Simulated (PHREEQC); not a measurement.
Nickel, zinc or cadmium bath

Dissolve 0.21 mol/kgw ZnSO4 and 0.00019 mol/kgw KCl at 25 °C. Closed to the air; pH follows from the charge balance.

All values are PHREEQC results (ion-association model, wateq4f.dat), not measurements.

Q: Give the saturation index SI = log(IAP/K) of Zincite(c) (ZnO), Zn(OH)2-e (Zn(OH)2), Zn(OH)2-a (Zn(OH)2), before anything precipitates. Which could form?

A: Zincite(c) -1.80; Zn(OH)2-e -2.16; Zn(OH)2-a -3.11. All of them are undersaturated. (pH 5.46.)

A positive SI says that a solid can form, not how fast.
